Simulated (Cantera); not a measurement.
A perfectly stirred reactor is fed with CH4 : CO2 : N2 = 1 : 2 : 0.13 (molar parts), at 0.680 bar; it is held at 2223 K, and followed from long to short residence time.

Computed with Cantera and GRI-Mech 3.0 (53 species, 325 reactions).

Problem. Predict: x(CH4) at τ = 1.00 s; x(CO2) at τ = 1.00 s; x(H2O) at τ = 1.00 s; x(H2) at τ = 1.00 s; x(CO) at τ = 1.00 s; x(CH4) at τ = 28.0 ms; x(CO2) at τ = 28.0 ms; x(H2O) at τ = 28.0 ms; x(H2) at τ = 28.0 ms; x(CO) at τ = 28.0 ms.

Solution. 
```json
{
 "x(CH4) at τ = 1.00 s": "5.48e-5",
 "x(CO2) at τ = 1.00 s": "0.0554",
 "x(H2O) at τ = 1.00 s": "0.139",
 "x(H2) at τ = 1.00 s": "0.248",
 "x(CO) at τ = 1.00 s": "0.528",
 "x(CH4) at τ = 28.0 ms": "0.00208",
 "x(CO2) at τ = 28.0 ms": "0.0596",
 "x(H2O) at τ = 28.0 ms": "0.142",
 "x(H2) at τ = 28.0 ms": "0.242",
 "x(CO) at τ = 28.0 ms": "0.523"
}
```
